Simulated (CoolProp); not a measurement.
A single-stage vapour-compression cycle with the fluid: evaporating at 206.15 K (dew point), condensing at 274.15 K (bubble point), superheat 0 K, subcooling 2 K, compressor efficiency 0.9, no pressure losses. The same conditions are run with several fluids, on thermodynamics alone (safety and materials aside).

The numbers come from the reference Helmholtz-energy equation of state of each fluid (hydrogen chloride: Thol 2018; carbonyl sulfide: Lemmon 2006; R125: Lemmon 2005; R22: Kamei 1995; CHF3 (R23): Penoncello 2003; CH2F2 (R32): Tillner-Roth 1997) in CoolProp.

```
fluid              cooling COP  pressure ratio  discharge temperature (K)  refrigerating effect (kJ/kg)  volumetric capacity (kJ/m³)
-----------------  -----------  --------------  -------------------------  ----------------------------  ---------------------------
hydrogen chloride         1.86               ?                      420.2                             ?                         1750
carbonyl sulfide          2.08            15.5                      381.6                           240                          369
R125                         ?            19.1                      291.0                          97.8                            ?
R22                       2.08            20.8                      348.5                           176                            ?
CHF3 (R23)                1.75            11.4                      334.5                           132                            ?
CH2F2 (R32)               2.00            19.4                      387.5                           290                          391
```

Fill in the missing entries.


- hydrogen chloride, pressure ratio: 10.4
- hydrogen chloride, refrigerating effect (kJ/kg): 305
- R125, cooling COP: 1.89
- R125, volumetric capacity (kJ/m³): 253
- R22, volumetric capacity (kJ/m³): 223
- CHF3 (R23), volumetric capacity (kJ/m³): 1300
